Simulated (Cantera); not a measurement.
Mixture: 8.34 % C2H4, 19.3 % O2, 72.4 % N2, equivalence ratio 1.3, at 4.93 atm, adiabatic and at constant pressure. Ignition delay is the time to a rise of 400 K.

Model: GRI-Mech 3.0 (53 species, 325 reactions), integrated in Cantera. GRI-Mech 3.0 was tuned for natural gas; its chemistry of ethylene as a main component is partial and can be far from experiment. Where the delays flatten at high temperature, the 400 K rule measures the pace of heat release, not the induction time.

Problem. Predict: delay at 1198 K; delay at 1298 K; delay at 1398 K; delay at 1498 K; delay at 1598 K; apparent activation energy between 1548 and 1648 K.

Solution. 
| Quantity | Result |
|---|---|
| delay at 1198 K | 0.816 ms |
| delay at 1298 K | 80.9 µs |
| delay at 1398 K | 17.6 µs |
| delay at 1498 K | 8.08 µs |
| delay at 1598 K | 4.89 µs |
| apparent activation energy between 1548 and 1648 K | 91 kJ/mol |
